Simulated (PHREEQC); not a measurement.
PHREEQC input (ion-association model, phreeqc.dat):

```
SOLUTION 1
  temp 25
  units mol/kgw
  pH 7 charge
  Cl 0.11
  B 0.02
  Na 0.01
END
```

Output (species under 1e-08 mol/kgw left out):

```
Initial solution 1.

-----------------------------Solution composition------------------------------

	Elements           Molality       Moles

	B                 2.000e-02   2.000e-02
	Cl                1.100e-01   1.100e-01
	Na                1.000e-02   1.000e-02

----------------------------Description of solution----------------------------

                                       pH  =   1.085      Charge balance
                                       pe  =   4.000
    Specific Conductance (µS/cm,  25°C)  = 36304
                        Density (g/cm³)  =   0.99971
                               Volume (L)  =   1.00576
                        Activity of water  =   0.996
                 Ionic strength (mol/kgw)  =   1.100e-01
                       Mass of water (kg)  =   1.000e+00
                 Total alkalinity (eq/kg)  =  -1.000e-01
                       Temperature (°C)  =  25.00
                  Electrical balance (eq)  =   9.968e-16
 Percent error, 100*(Cat-|An|)/(Cat+|An|)  =   0.00
                               Iterations  =   7
                                  Total H  = 1.111724e+02
                                  Total O  = 5.556622e+01

----------------------------Distribution of species----------------------------

                                               Log       Log       Log    mole V
   Species          Molality    Activity  Molality  Activity     Gamma  cm³/mol

   H+              1.000e-01   8.215e-02    -1.000    -1.085    -0.085      0.00
   H2O             5.551e+01   9.959e-01     1.744    -0.002     0.000     18.07
B             2.000e-02
   H3BO3           2.000e-02   2.051e-02    -1.699    -1.688     0.011     39.23
Cl            1.100e-01
   Cl-             1.100e-01   8.357e-02    -0.959    -1.078    -0.119     18.35
Na            1.000e-02
   Na+             1.000e-02   7.797e-03    -2.000    -2.108    -0.108     -1.07

------------------------------Saturation indices-------------------------------

  Phase               SI** log IAP   log K(298 K,   1 atm)

  H2(g)           -10.22    -13.32   -3.10  H2
  H2O(g)           -1.50     -0.00    1.50  H2O
  Halite           -4.76     -3.19    1.57  NaCl
  O2(g)           -62.85    -65.74   -2.89  O2

**For a gas, SI = log10(fugacity). Fugacity = pressure * phi / 1 atm.
  For ideal gases, phi = 1.
```

No solid was allowed to form. Species that the database lacks are ignored. Rows of some solids may be left out of the saturation table. The pe isn't typed and stays at its default of 4, so the indices of metals, sulfur and redox gases mean little.
